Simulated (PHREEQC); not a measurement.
0.041 g of hydrous ferric oxide (600 m²/g; 0.2 weak and 0.005 strong sites per Fe, Dzombak-Morel constants, diffuse double layer) in 1 kg of water with 0.01 mol/kgw of an inert sodium salt and 5.1e-06 mol ZnCl2, 3.2e-07 mol NaF and 2.9e-06 mol NaAsO2, at 25 °C; the pH is set by adding NaOH or the inert anion's acid. No oxygen is let in. No CO2 enters from the air. Precipitation was switched off in this run.

Computed with PHREEQC (ion-association model, wateq4f.dat).

Question: Predict Zn sorbed (%) at pH = 4.67, 5.33, 6.67, 7.33, 9.33.

Answer: 
```json
[
 {"pH": "4.67", "Zn sorbed (%)": "0.1"},
 {"pH": "5.33", "Zn sorbed (%)": "1.0"},
 {"pH": "6.67", "Zn sorbed (%)": "40.4"},
 {"pH": "7.33", "Zn sorbed (%)": "77.6"},
 {"pH": "9.33", "Zn sorbed (%)": "99.8"}
]
```
